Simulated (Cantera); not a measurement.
Cantera with NASA thermochemical tables; ideal gases at 1 bar, condensed phases pure. Values are per mole of reaction as written; species without (g) are pure solids or liquids, kept so even where they would boil at 1 bar.

2 NaOH(g) ⇌ O2(g) + H2(g) + 2 Na

```json
[
 {"T (K)": "623", "ΔH° (kJ)": "406.7", "ΔS° (J/K)": "9.4", "ΔG° (kJ)": "400.9", "log10 K": "-33.61"},
 {"T (K)": "673", "ΔH° (kJ)": "?", "ΔS° (J/K)": "?", "ΔG° (kJ)": "?", "log10 K": "?"},
 {"T (K)": "723", "ΔH° (kJ)": "?", "ΔS° (J/K)": "?", "ΔG° (kJ)": "?", "log10 K": "?"},
 {"T (K)": "773", "ΔH° (kJ)": "409.0", "ΔS° (J/K)": "12.6", "ΔG° (kJ)": "399.2", "log10 K": "-26.98"},
 {"T (K)": "823", "ΔH° (kJ)": "?", "ΔS° (J/K)": "?", "ΔG° (kJ)": "?", "log10 K": "?"},
 {"T (K)": "873", "ΔH° (kJ)": "?", "ΔS° (J/K)": "?", "ΔG° (kJ)": "?", "log10 K": "?"}
]
```

Complete the blanks.


- 673, ΔH° (kJ): 407.5
- 673, ΔS° (J/K): 10.6
- 673, ΔG° (kJ): 400.4
- 673, log10 K: -31.08
- 723, ΔH° (kJ): 408.2
- 723, ΔS° (J/K): 11.6
- 723, ΔG° (kJ): 399.8
- 723, log10 K: -28.89
- 823, ΔH° (kJ): 409.7
- 823, ΔS° (J/K): 13.5
- 823, ΔG° (kJ): 398.6
- 823, log10 K: -25.30
- 873, ΔH° (kJ): 410.4
- 873, ΔS° (J/K): 14.3
- 873, ΔG° (kJ): 397.9
- 873, log10 K: -23.81
